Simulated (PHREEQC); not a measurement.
## Metal-bearing waste water: speciation

A solution holds 72 mmol/kgw CuSO4, 0.035 mmol/kgw CaCl2 and 95 mmol/kgw Na2SO4, at 25 °C. It is in equilibrium with CO2 at log p = -2 (atm). Otherwise closed; pH follows from the charge balance.

Model: ion-association model, wateq4f.dat, run in PHREEQC.

### Question
Give the saturation index SI = log(IAP/K) of Tenorite (CuO), Malachite (Cu2(OH)2CO3), Atacamite (Cu2(OH)3Cl), Antlerite (Cu3(OH)4SO4), Gypsum (CaSO4:2H2O), Mirabilite (Na2SO4:10H2O), Chalcanthite (CuSO4:5H2O), before anything precipitates. Which could form?

### Answer
Tenorite -0.37; Malachite -0.48; Atacamite -1.85; Antlerite +2.53; Gypsum -2.40; Mirabilite -2.36; Chalcanthite -1.04. Supersaturated: Antlerite. (pH 4.66.)

A positive SI says that a solid can form, not how fast.
